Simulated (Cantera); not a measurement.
What does this Cantera script print?

```python
import numpy as np
import cantera as ct

gas_names = [...]  # 45 gases of nasa_gas.yaml made of Al, Cl, H, N, O
cond_names = """
    AL(cr) AL(L) ALCL3(s) ALCL3(L) ALN(s) AL2O3(a) AL2O3(L) H2O(s) H2O(L) NH4CL(a) NH4CL(b)
""".split()


# ... load() reads the species with a 1 bar reference pressure and builds the phases ...
atoms = {
    'AlCl3': {'AL': 1, 'CL': 3},
    'N2': {'N': 2},
    'H2': {'H': 2},
    'H2O': {'H': 2, 'O': 1},
}
top_T = {'ALN(s)': 2750}  # K; cautious upper limits of use, not melting points


# ... equilibrate(T, P, feed) seeds the gas with the atoms and calls Mixture.equilibrate('TP', solver="vcs", rtol=1e-11, max_steps=5000) ...
results = []
P = 13332.2  # Pa
for T in [1173, 1223, 1273, 1323, 1373, 1423, 1473, 1523, 1573, 1623]:
    for m in [1.1, 1.3, 1.6, 2, 2.5, 3.1, 3.8, 4.7, 5.8, 7.2]:
        feed = {'AlCl3': 1, 'N2': 17, 'H2': 74, 'H2O': m}  # mol
        mix = equilibrate(T, P, feed)
        results.append((T, P, feed, dict(zip(mix.species_names, mix.species_moles))))

for T, P, feed, n in results:
    print(f"{T:7g} {feed['H2O']:10.4g}  " + (" + ".join(c for c in cond_names if n.get(c, 0) > 1e-12) or "gas only"))
```

Output:

```
   1173        1.1  ALN(s) + AL2O3(a)
   1173        1.3  ALN(s) + AL2O3(a)
   1173        1.6  AL2O3(a)
   1173          2  AL2O3(a)
   1173        2.5  AL2O3(a)
   1173        3.1  AL2O3(a)
   1173        3.8  AL2O3(a)
   1173        4.7  AL2O3(a)
   1173        5.8  AL2O3(a)
   1173        7.2  AL2O3(a)
   1223        1.1  ALN(s) + AL2O3(a)
   1223        1.3  ALN(s) + AL2O3(a)
   1223        1.6  AL2O3(a)
   1223          2  AL2O3(a)
   1223        2.5  AL2O3(a)
   1223        3.1  AL2O3(a)
   1223        3.8  AL2O3(a)
   1223        4.7  AL2O3(a)
   1223        5.8  AL2O3(a)
   1223        7.2  AL2O3(a)
   1273        1.1  ALN(s) + AL2O3(a)
   1273        1.3  ALN(s) + AL2O3(a)
   1273        1.6  AL2O3(a)
   1273          2  AL2O3(a)
   1273        2.5  AL2O3(a)
   1273        3.1  AL2O3(a)
   1273        3.8  AL2O3(a)
   1273        4.7  AL2O3(a)
   1273        5.8  AL2O3(a)
   1273        7.2  AL2O3(a)
   1323        1.1  ALN(s) + AL2O3(a)
   1323        1.3  ALN(s) + AL2O3(a)
   1323        1.6  AL2O3(a)
   1323          2  AL2O3(a)
   1323        2.5  AL2O3(a)
   1323        3.1  AL2O3(a)
   1323        3.8  AL2O3(a)
   1323        4.7  AL2O3(a)
   1323        5.8  AL2O3(a)
   1323        7.2  AL2O3(a)
   1373        1.1  ALN(s) + AL2O3(a)
   1373        1.3  ALN(s) + AL2O3(a)
   1373        1.6  AL2O3(a)
   1373          2  AL2O3(a)
   1373        2.5  AL2O3(a)
   1373        3.1  AL2O3(a)
   1373        3.8  AL2O3(a)
   1373        4.7  AL2O3(a)
   1373        5.8  AL2O3(a)
   1373        7.2  AL2O3(a)
   1423        1.1  ALN(s) + AL2O3(a)
   1423        1.3  AL2O3(a)
   1423        1.6  AL2O3(a)
   1423          2  AL2O3(a)
   1423        2.5  AL2O3(a)
   1423        3.1  AL2O3(a)
   1423        3.8  AL2O3(a)
   1423        4.7  AL2O3(a)
   1423        5.8  AL2O3(a)
   1423        7.2  AL2O3(a)
   1473        1.1  ALN(s) + AL2O3(a)
   1473        1.3  AL2O3(a)
   1473        1.6  AL2O3(a)
   1473          2  AL2O3(a)
   1473        2.5  AL2O3(a)
   1473        3.1  AL2O3(a)
   1473        3.8  AL2O3(a)
   1473        4.7  AL2O3(a)
   1473        5.8  AL2O3(a)
   1473        7.2  AL2O3(a)
   1523        1.1  ALN(s) + AL2O3(a)
   1523        1.3  AL2O3(a)
   1523        1.6  AL2O3(a)
   1523          2  AL2O3(a)
   1523        2.5  AL2O3(a)
   1523        3.1  AL2O3(a)
   1523        3.8  AL2O3(a)
   1523        4.7  AL2O3(a)
   1523        5.8  AL2O3(a)
   1523        7.2  AL2O3(a)
   1573        1.1  AL2O3(a)
   1573        1.3  AL2O3(a)
   1573        1.6  AL2O3(a)
   1573          2  AL2O3(a)
   1573        2.5  AL2O3(a)
   1573        3.1  AL2O3(a)
   1573        3.8  AL2O3(a)
   1573        4.7  AL2O3(a)
   1573        5.8  AL2O3(a)
   1573        7.2  AL2O3(a)
   1623        1.1  AL2O3(a)
   1623        1.3  AL2O3(a)
   1623        1.6  AL2O3(a)
   1623          2  AL2O3(a)
   1623        2.5  AL2O3(a)
   1623        3.1  AL2O3(a)
   1623        3.8  AL2O3(a)
   1623        4.7  AL2O3(a)
   1623        5.8  AL2O3(a)
   1623        7.2  AL2O3(a)
```

These are equilibrium values from Cantera (NASA tables, ideal gas, pure condensed phases), not measurements of a reactor. Mutual solubility and eutectic melting of coexisting phases are not modelled. The tables' values for AlCl2 are old estimates. Gases not in the tables: Al(OH)3.
